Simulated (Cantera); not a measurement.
Cantera with NASA thermochemical tables; ideal gases at 1 bar, condensed phases pure. Values are per mole of reaction as written; species without (g) are pure solids or liquids, kept so even where they would boil at 1 bar. NbO: taken at fixed stoichiometry.

Between 300 and 2900 K, where is each reaction favourable under standard conditions?
- 5 NbO ⇌ 3 Nb + Nb2O5
- 2 NbO + 3 N2O(g) ⇌ 6 N(g) + Nb2O5
- 2 NbO ⇌ Nb + NbO2


- 5 NbO ⇌ 3 Nb + Nb2O5: ΔG° is 194 kJ at 300 K and 200 kJ at 2900 K; it stays positive (K < 1). ΔH° is -1 kJ and ΔS° -69 J/K at 2900 K.
- 2 NbO + 3 N2O(g) ⇌ 6 N(g) + Nb2O5: ΔG° is 1440 kJ at 300 K and 464 kJ at 2900 K; it stays positive (K < 1). ΔH° is 1575 kJ and ΔS° 383 J/K at 2900 K.
- 2 NbO ⇌ Nb + NbO2: ΔG° is 45 kJ at 300 K and 47 kJ at 2900 K; it stays positive (K < 1). ΔH° is 6 kJ and ΔS° -14 J/K at 2900 K.
